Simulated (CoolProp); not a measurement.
A single-stage vapour-compression cycle with the fluid: evaporating at 246.15 K (dew point), condensing at 272.15 K (bubble point), superheat 10 K, subcooling 5 K, compressor efficiency 0.85, no pressure losses. The same conditions are run with several fluids, on thermodynamics alone (safety and materials aside).

Values from CoolProp's reference Helmholtz-energy equation of state of each fluid (R143a: Lemmon and Jacobsen 2000; c-C4F8 (RC318): Platzer 1990; R134a: Tillner-Roth 1994; CHF3 (R23): Penoncello 2003; C3F8 (R218): Lemmon 2006; fluoroethane (R161): Wu 2012). The equations of Platzer and Polt are older, rougher fits.

```
fluid                cooling COP  pressure ratio  discharge temperature (K)  refrigerating effect (kJ/kg)  volumetric capacity (kJ/m³)
-------------------  -----------  --------------  -------------------------  ----------------------------  ---------------------------
R143a                       7.36            2.48                      291.6                           191                         1970
c-C4F8 (RC318)              7.51            3.20                      277.7                           110                          407
R134a                       7.49            2.91                      293.1                           198                          955
CHF3 (R23)                  6.58            2.18                      301.9                           161                         7060
C3F8 (R218)                 7.31            2.60                      276.7                          87.4                         1270
fluoroethane (R161)         7.40            2.63                      304.1                           382                         1440
```
